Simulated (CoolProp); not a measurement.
500 sccm (0 °C, 1 atm) of nitrogen bubbles through liquid isopentane at 280.3 K and leaves saturated at a total pressure of 0.15 MPa (ideal gas phase). Each further row changes one setting.

Computed with CoolProp (reference Helmholtz-energy equation of state, Lemmon 2006). It is a short technical equation, of lower accuracy than the large ones.

```tsv
case	vapour pressure (kPa)	mole fraction of vapour	delivery (mg/min)	delivery (sccm)	change of delivery for a bath 1 K warmer (%)
as stated	46.6	…	…	…	6.1
bath temperature 285.3 K	…	0.380	985	306	6.6
total pressure 0.3 MPa	46.6	0.155	…	…	4.9
```

Problem. Complete the blanks.

Solution. 
- as stated, mole fraction of vapour: 0.311
- as stated, delivery (mg/min): 726
- as stated, delivery (sccm): 226
- bath temperature 285.3 K, vapour pressure (kPa): 56.9
- total pressure 0.3 MPa, delivery (mg/min): 296
- total pressure 0.3 MPa, delivery (sccm): 92.0
